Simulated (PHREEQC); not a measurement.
TMAH is added in steps, without added water, to 1 kg of water holding 1.1 mmol/kgw HF, 3 mmol/kgw (NH4)2SiF6 and 0.6 mmol/kgw H3AsO4, at 80 °C. Oxygen alone is held at its pressure in air (log pO2 = -0.68). The system is closed to CO2. Solids allowed: Quartz. Others were left out.

Base run: PHREEQC, ion-association model, wateq4f.dat. Each further column changes one thing. The table gives HAsO4-2 (mol/kgw).

```
TMAH added (mol)      base  0.0017 mol/kgw CO2 added  HF from 0.0011 to 0.00055 mol/kgw  (NH4)2SiF6 left out  no solid may form
----------------  --------  ------------------------  ---------------------------------  -------------------  -----------------
0                  1.06e-7                   1.06e-7                            1.13e-7              6.31e-8            1.05e-7
0.001687           1.96e-7                   1.96e-7                            2.09e-7              1.31e-5            2.08e-7
0.004219           4.28e-7                   4.28e-7                            4.54e-7             0.000557                [?]
0.005906           6.66e-7                   6.65e-7                            7.07e-7             0.000522            8.17e-7
0.008438           1.22e-6                   1.21e-6                            1.31e-6             0.000472            1.57e-6
0.01013            1.85e-6                       [?]                            2.07e-6             0.000442            2.41e-6
0.01266            5.77e-6                   5.47e-6                                [?]                  [?]            6.38e-6
0.01434           0.000258                   6.97e-5                           0.000376             0.000377           0.000256
0.01688           0.000534                  0.000436                           0.000551             0.000344           0.000531
0.01856           0.000575                  0.000536                           0.000582                  [?]           0.000571
0.02109           0.000582                  0.000584                           0.000576             0.000298           0.000587
0.02278           0.000563                  0.000584                           0.000556             0.000282           0.000575
0.02531           0.000527                  0.000559                                [?]             0.000261           0.000527
0.027             0.000490                  0.000539                           0.000478                  [?]           0.000490
```

Fill in the missing entries.


- 0.004219, no solid may form: 5.00e-7
- 0.01013, 0.0017 mol/kgw CO2 added: 1.84e-6
- 0.01266, HF from 0.0011 to 0.00055 mol/kgw: 1.14e-5
- 0.01266, (NH4)2SiF6 left out: 0.000401
- 0.01856, (NH4)2SiF6 left out: 0.000325
- 0.02531, HF from 0.0011 to 0.00055 mol/kgw: 0.000515
- 0.027, (NH4)2SiF6 left out: 0.000248

(CH3)4N+ isn't in the database: it is added as a free cation with an ion size of 4 Å. At this temperature some constants are extrapolated from 25 °C, and those without enthalpy data are left unchanged. SiF6-2 is the database's only silicon fluoride. In at least one series the solution becomes supersaturated in solids that the run did not let form, among them Quartz.
